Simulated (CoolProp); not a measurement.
Acetone at 324.92 K and 0.0198 MPa is compressed adiabatically to 0.099 MPa with isentropic efficiency 0.6. Each further row changes one setting.

Model: reference Helmholtz-energy equation of state, Lemmon 2006, in CoolProp. It is a short technical equation, of lower accuracy than the large ones.

| case | work (kJ/kg) | final temperature (K) | final density (kg/m³) |
|---|---|---|---|
| as stated | 133 | 415.3 | 1.70 |
| efficiency 1 | … | 382.6 | 1.85 |
| efficiency 0.65 | … | … | 1.72 |

### Question
Fill in the missing entries.

### Answer

- efficiency 1, work (kJ/kg): 80.1
- efficiency 0.65, work (kJ/kg): 123
- efficiency 0.65, final temperature (K): 409.1
